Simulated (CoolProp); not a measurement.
2000 sccm (0 °C, 1 atm) of nitrogen bubbles through liquid acetone at 311 K and leaves saturated at a total pressure of 0.15 MPa (ideal gas phase). Each further row changes one setting.

Computed with CoolProp (reference Helmholtz-energy equation of state, Lemmon 2006). It is a short technical equation, of lower accuracy than the large ones.

```
case                    vapour pressure (kPa)  mole fraction of vapour  delivery (mg/min)  delivery (sccm)  change of delivery for a bath 1 K warmer (%)
----------------------  ---------------------  -----------------------  -----------------  ---------------  --------------------------------------------
as stated                                52.1                    0.347               2750             1060                                           6.2
bath temperature 316 K                   63.1                    0.420               3760             1450                                           6.8
total pressure 0.3 MPa                   52.1                    0.174               1090              420                                           4.8
```
